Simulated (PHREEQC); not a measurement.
A made-up water analysis in mg/kgw, 55 °C, pH 2.24, pe 8.8: Na 838; K 475; Ca 223; Mg 140; Cl 164; S(6) as SO4 3820; Ba 2.75; Cu(2) 30.8; Pb 87.6; Si as SiO2 40.8; Al 0.74; Mn(2) 16.7.

Valence states are taken as typed.

Computed with PHREEQC (ion-association model, phreeqc.dat).

```
Item                           Value
--------------------  --------------
ionic strength        0.0888 mol/kgw
specific conductance     13600 µS/cm
density                  0.991 g/cm³
total alkalinity        -18.2 meq/kg
charge-balance error           6.3 %
```

```
species  molality  activity   log γ
-------  --------  --------  ------
Na+        0.0349    0.0273  -0.107
SO4-2      0.0201   0.00741  -0.434
K+         0.0112   0.00856  -0.118
HSO4-      0.0110   0.00855  -0.110
H+        0.00700   0.00575  -0.085
Cl-       0.00460   0.00351  -0.117
Ca+2      0.00335   0.00129  -0.415
MgSO4     0.00333   0.00340   0.009
Mg+2      0.00243  0.000970  -0.398
CaSO4     0.00204   0.00208   0.009
NaSO4-    0.00153   0.00120  -0.105
KSO4-    0.000913  0.000717  -0.105
H4SiO4   0.000679  0.000693   0.009
Cu+2     0.000281  0.000111  -0.403
PbSO4    0.000226  0.000231   0.009
CuSO4    0.000199  0.000203   0.009
```

No solid was allowed to form. The solution is supersaturated, for example in Barite, Anglesite, so a real one may precipitate; this is no full list. At this temperature some constants are extrapolated from 25 °C, and those without enthalpy data are left unchanged.
